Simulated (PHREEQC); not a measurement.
Part of a PHREEQC output (ion-association model, phreeqc.dat) (species under 1e-09 mol/kgw left out):

```
Initial solution 1.

-----------------------------Solution composition------------------------------

	Elements           Molality       Moles

	Ca                3.293e-03   3.293e-03
	Cl                4.767e-03   4.767e-03
	Cu(2)             1.191e-04   1.191e-04
	K                 2.146e-03   2.146e-03
	Li                2.853e-05   2.853e-05
	Mg                3.377e-04   3.377e-04
	Na                1.501e-02   1.501e-02
	S(6)              2.009e-02   2.009e-02
	Si                2.563e-05   2.563e-05

----------------------------Description of solution----------------------------

                                       pH  =   1.980
                                       pe  =   9.700
    Specific Conductance (µS/cm,  65°C)  = 13240
                        Density (g/cm³)  =   0.98255
                               Volume (L)  =   1.02051
                        Activity of water  =   0.999
                 Ionic strength (mol/kgw)  =   4.259e-02
                       Mass of water (kg)  =   1.000e+00
                 Total alkalinity (eq/kg)  =  -2.367e-02
                       Temperature (°C)  =  65.00
                  Electrical balance (eq)  =   3.398e-03
 Percent error, 100*(Cat-|An|)/(Cat+|An|)  =   5.20
                               Iterations  =   6
                                  Total H  = 1.110362e+02
                                  Total O  = 5.558668e+01

----------------------------Distribution of species----------------------------

                                               Log       Log       Log    mole V
   Species          Molality    Activity  Molality  Activity     Gamma  cm³/mol

   H+              1.231e-02   1.047e-02    -1.910    -1.980    -0.070      0.00
   H2O             5.551e+01   9.990e-01     1.744    -0.000     0.000     18.37
Ca            3.293e-03
   Ca+2            2.319e-03   1.081e-03    -2.635    -2.966    -0.331    -17.79
   CaSO4           8.289e-04   8.370e-04    -3.082    -3.077     0.004      8.45
   CaHSO4+         1.457e-04   1.192e-04    -3.836    -3.924    -0.087     (0)
Cl            4.767e-03
   Cl-             4.764e-03   3.870e-03    -2.322    -2.412    -0.090     18.16
   CuCl+           2.825e-06   2.301e-06    -5.549    -5.638    -0.089     -5.67
   CuCl2           6.932e-09   7.001e-09    -8.159    -8.155     0.004     60.47
Cu(2)         1.191e-04
   Cu+2            8.243e-05   3.928e-05    -4.084    -4.406    -0.322    -26.99
   CuSO4           3.386e-05   3.420e-05    -4.470    -4.466     0.004     16.25
   CuCl+           2.825e-06   2.301e-06    -5.549    -5.638    -0.089     -5.67
   CuCl2           6.932e-09   7.001e-09    -8.159    -8.155     0.004     60.47
K             2.146e-03
   K+              2.058e-03   1.669e-03    -2.687    -2.778    -0.091      9.98
   KSO4-           8.776e-05   7.251e-05    -4.057    -4.140    -0.083     34.43
Li            2.853e-05
   Li+             2.812e-05   2.336e-05    -4.551    -4.631    -0.080     -2.07
   LiSO4-          4.142e-07   3.409e-07    -6.383    -6.467    -0.085     (0)
Mg            3.377e-04
   Mg+2            1.761e-04   8.399e-05    -3.754    -4.076    -0.321    -22.73
   MgSO4           1.616e-04   1.632e-04    -3.791    -3.787     0.004      6.80
Na            1.501e-02
   Na+             1.470e-02   1.208e-02    -1.833    -1.918    -0.085      0.06
   NaSO4-          3.062e-04   2.530e-04    -3.514    -3.597    -0.083     12.66
S(6)          2.009e-02
   HSO4-           1.121e-02   9.169e-03    -1.950    -2.038    -0.087     41.63
   SO4-2           7.315e-03   3.342e-03    -2.136    -2.476    -0.340     16.81
   CaSO4           8.289e-04   8.370e-04    -3.082    -3.077     0.004      8.45
   NaSO4-          3.062e-04   2.530e-04    -3.514    -3.597    -0.083     12.66
   MgSO4           1.616e-04   1.632e-04    -3.791    -3.787     0.004      6.80
   CaHSO4+         1.457e-04   1.192e-04    -3.836    -3.924    -0.087     (0)
   KSO4-           8.776e-05   7.251e-05    -4.057    -4.140    -0.083     34.43
   CuSO4           3.386e-05   3.420e-05    -4.470    -4.466     0.004     16.25
   LiSO4-          4.142e-07   3.409e-07    -6.383    -6.467    -0.085     (0)
Si            2.563e-05
   H4SiO4          2.563e-05   2.588e-05    -4.591    -4.587     0.004     49.88

------------------------------Saturation indices-------------------------------

  Phase               SI** log IAP   log K(338 K,   1 atm)

  Chalcedony       -1.44     -4.59   -3.14  SiO2
  Chrysotile      -37.33     -9.52   27.81  Mg3Si2O5(OH)4
  Gypsum           -0.77     -5.44   -4.67  CaSO4:2H2O
  H2(g)           -23.52    -26.66   -3.14  H2
  H2O(g)           -0.61     -0.00    0.61  H2O
  Halite           -5.93     -4.33    1.60  NaCl
  O2(g)           -24.60    -27.67   -3.08  O2
  Quartz           -1.13     -4.59   -3.46  SiO2
  Sepiolite       -28.82    -13.99   14.83  Mg2Si3O7.5OH:3H2O
  Sepiolite(d)    -32.65    -13.99   18.66  Mg2Si3O7.5OH:3H2O
  SiO2(a)          -2.16     -4.59   -2.42  SiO2
  Sylvite          -6.27     -5.19    1.08  KCl
  Talc            -36.07    -18.69   17.38  Mg3Si4O10(OH)2

**For a gas, SI = log10(fugacity). Fugacity = pressure * phi / 1 atm.
  For ideal gases, phi = 1.
```

**Question.** What share of the K does its main species hold, and what mean charge does dissolved K carry?

**Answer.** K+ holds 96 % of the K; over all its species the charge per K is 0.92.

No solid was allowed to form. Constants without temperature data keep their 25 °C values here. Rows of some solids may be left out of the saturation table. Solids whose constants lack an enthalpy keep their 25 °C log K in the table.
